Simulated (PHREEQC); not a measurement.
# Metal-bearing waste water: an equilibrium model

Make-up at 25 °C: 0.12 mol/kgw ZnSO4, 0.14 mol/kgw CaCl2, 0.12 mol/kgw NaH2PO4 and 0.0025 mol/kgw Na2SO4. Closed to the air; pH follows from the charge balance.

Equilibrium calculation in PHREEQC: ion-association model, wateq4f.dat.

Each row changes one thing in this solution. Precipitation was switched off in this run.

```tsv
case	pH	ionic strength (mol/kgw)	Ca+2 (mol/kgw)	Zn+2 (mol/kgw)	SO4-2 (mol/kgw)	ZnSO4 (mol/kgw)	SI of Gypsum (CaSO4:2H2O)	SI of Goslarite (ZnSO4:7H2O)
as made	4.16	0.660	0.0741	0.0711	0.0466	0.0283	+0.77	-1.93
Na2SO4 left out	4.15	0.656	0.0743	0.0716	0.0456	0.0280	(withheld)	-1.94
NaH2PO4 from 0.12 to 0.108 mol/kgw	4.16	0.651	0.0763	0.0711	0.0463	0.0283	+0.78	-1.93
ZnSO4 from 0.12 to 0.132 mol/kgw	4.16	0.680	0.0732	0.0769	0.0503	0.0321	+0.79	-1.88
temperature from 25 to 40 °C	4.16	0.634	0.0689	0.0643	0.0473	0.0278	+0.74	-2.11
NaH2PO4 replaced by NaI at the same molality	5.23	0.722	0.105	0.0744	0.0444	(withheld)	+0.88	-1.96
ZnSO4 from 0.12 to 0.012 mol/kgw	4.10	0.472	(withheld)	0.00925	0.00681	0.000706	+0.10	-3.55
```

**Question.** Fill in the missing entries.

**Answer.** 
- Na2SO4 left out, SI of Gypsum (CaSO4:2H2O): +0.76
- NaH2PO4 replaced by NaI at the same molality, ZnSO4 (mol/kgw): 0.0261
- ZnSO4 from 0.12 to 0.012 mol/kgw, Ca+2 (mol/kgw): 0.0891

The ionic strength passes 0.7 mol/kgw, the rough limit of the ion-association models, in NaH2PO4 replaced by NaI at the same molality. Some of these states are supersaturated (in Zn3(PO4)2:4w, Gypsum, for instance). H3PO4, which wateq4f.dat lacks, is added to it with the constant of phreeqc.dat. Constants without temperature data keep their 25 °C values here. The database has no phosphate complexes of Zn.
